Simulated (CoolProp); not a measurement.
A single-stage vapour-compression cycle with the fluid: evaporating at 287.15 K (dew point), condensing at 311.15 K (bubble point), superheat 2 K, subcooling 5 K, compressor efficiency 0.6, no pressure losses. The same conditions are run with several fluids, on thermodynamics alone (safety and materials aside).

The numbers come from the reference Helmholtz-energy equation of state of each fluid (c-C4F8 (RC318): Platzer 1990; n-butane: Bücker 2006; R236FA: Pan 2012; R123: Younglove 1994; diethyl ether: Thol 2014; R115: Lemmon 2016) in CoolProp. The equations of Platzer and Polt are older, rougher fits.

```tsv
fluid	cooling COP	pressure ratio	discharge temperature (K)	refrigerating effect (kJ/kg)	volumetric capacity (kJ/m³)
c-C4F8 (RC318)	6.45	2.14	311.1	89.4	1740
n-butane	6.73	2.10	(withheld)	(withheld)	1440
R236FA	6.61	2.22	(withheld)	130	1630
R123	6.83	2.42	325.0	158	(withheld)
diethyl ether	6.81	2.49	320.5	(withheld)	488
R115	6.15	1.87	315.5	81.6	4180
```

Question: What belongs in the gaps?

Answer: 
- n-butane, discharge temperature (K): 320.7
- n-butane, refrigerating effect (kJ/kg): 329
- R236FA, discharge temperature (K): 316.8
- R123, volumetric capacity (kJ/m³): 617
- diethyl ether, refrigerating effect (kJ/kg): 334

The compression ends wet for: c-C4F8 (RC318).
